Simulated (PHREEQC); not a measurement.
Make-up at 25 °C: 0.13 mmol/kgw Na2B4O7 and 12 mmol/kgw (NH4)2SiF6. Closed to the air; pH follows from the charge balance.

The numbers come from PHREEQC with the ion-association model, phreeqc.dat.

Question: Give the saturation index SI = log(IAP/K) of Chalcedony (SiO2), Quartz (SiO2), before anything precipitates. Which could form?

Answer: Chalcedony +0.45; Quartz +0.88. Supersaturated: Chalcedony, Quartz. (pH 3.24.)

SiF6-2 is the database's only silicon fluoride. Real BF4- forms and hydrolyses slowly; the run takes it at equilibrium.
